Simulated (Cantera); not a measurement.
# Thermodynamics of metals in furnace atmospheres, feed Pb + NH3 + H2 + CO

Input: 1 mol Pb, 0.8 mol NH3, 180 mol H2, 1.5 mol CO, equilibrated at 10000 Pa.

Cantera equilibrium calculation (NASA polynomials, part measured and part estimated; ideal gas, pure solids and liquids). Candidate condensed phases: C, C6H6, C7H8, C8H18, H2O, Pb, PbO, PbO2, Pb3O4; 139 gas species. Rates play no part.

From 900 K to 1150 K the condensed part is Pb(l). From 1200 K to 1550 K nothing is condensed. The main Pb-bearing gas is Pb throughout.

```csv
T (K),x H2,x CO,x Pb,x CH4,n Pb(l)
900,0.985,0.00332,1.37e-5,0.00492,0.998
950,0.987,0.00536,5.03e-5,0.00285,0.991
1000,0.988,0.00664,0.000162,0.00156,0.970
1050,0.988,0.00733,0.000465,0.000861,0.915
1100,0.988,0.00770,0.00121,0.000490,0.778
1150,0.986,0.00788,0.00290,0.000289,0.468
1200,0.984,0.00797,0.00543,0.000177,0
1250,0.984,0.00804,0.00543,0.000113,0
1300,0.984,0.00807,0.00543,7.40e-5,0
1350,0.984,0.00810,0.00543,4.99e-5,0
1400,0.984,0.00811,0.00543,3.44e-5,0
1450,0.984,0.00812,0.00543,2.40e-5,0
1500,0.984,0.00813,0.00543,1.69e-5,0
1550,0.984,0.00813,0.00543,1.18e-5,0
```
x: gas mole fraction; n: condensed amount in mol.
